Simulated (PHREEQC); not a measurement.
Part of a PHREEQC output (ion-association model, wateq4f.dat) (species under 1e-09 mol/kgw left out):

```
Initial solution 1.

-----------------------------Solution composition------------------------------

	Elements           Molality       Moles

	Cs                9.300e-04   9.300e-04
	F                 1.993e-02   1.993e-02
	S(6)              1.980e-01   1.980e-01

----------------------------Description of solution----------------------------

                                       pH  =   0.735      Charge balance
                                       pe  =   4.000
                        Activity of water  =   0.992
                 Ionic strength (mol/kgw)  =   2.693e-01
                       Mass of water (kg)  =   1.000e+00
                 Total alkalinity (eq/kg)  =  -4.150e-01
                       Temperature (°C)  =   5.00
                  Electrical balance (eq)  =  -5.769e-13
 Percent error, 100*(Cat-|An|)/(Cat+|An|)  =  -0.00
                               Iterations  =  10
                                  Total H  = 1.114274e+02
                                  Total O  = 5.629822e+01

----------------------------Distribution of species----------------------------

                                               Log       Log       Log    mole V
   Species          Molality    Activity  Molality  Activity     Gamma  cm³/mol

   H+              2.328e-01   1.842e-01    -0.633    -0.735    -0.102      0.00
   H2O             5.551e+01   9.923e-01     1.744    -0.003     0.000     18.02
Cs            9.300e-04
   Cs+             9.300e-04   6.911e-04    -3.032    -3.160    -0.129     (0)
F             1.993e-02
   HF              1.670e-02   1.777e-02    -1.777    -1.750     0.027     (0)
   H2F2            1.540e-03   1.638e-03    -2.813    -2.786     0.027     (0)
   F-              1.316e-04   9.078e-05    -3.881    -4.042    -0.161     (0)
   HF2-            7.288e-06   5.028e-06    -5.137    -5.299    -0.161     (0)
S(6)          1.980e-01
   HSO4-           1.624e-01   1.161e-01    -0.789    -0.935    -0.146     (0)
   SO4-2           3.560e-02   9.647e-03    -1.449    -2.016    -0.567     (0)

------------------------------Saturation indices-------------------------------

  Phase               SI** log IAP   log K(278 K,   1 atm)

  H2(g)            -9.47    -12.53   -3.06  H2
  H2O(g)           -2.07     -0.00    2.06  H2O
  O2(g)           -71.54    -74.25   -2.71  O2

**For a gas, SI = log10(fugacity). Fugacity = pressure * phi / 1 atm.
  For ideal gases, phi = 1.
```

What share of the S does its main species hold, and what mean charge does dissolved S carry?

HSO4- holds 82 % of the S; over all its species the charge per S is -1.18.

No solid was allowed to form. wateq4f.dat counts part of the HF as a dimer, H2F2, which phreeqc.dat doesn't know; its constant is uncertain. Away from 25 °C the constants follow the database's enthalpies or fits; those with neither stay at their 25 °C values. Rows of some solids may be left out of the saturation table. The pe isn't typed and stays at its default of 4, so the indices of metals, sulfur and redox gases mean little. Solids whose constants lack an enthalpy keep their 25 °C log K in the table.
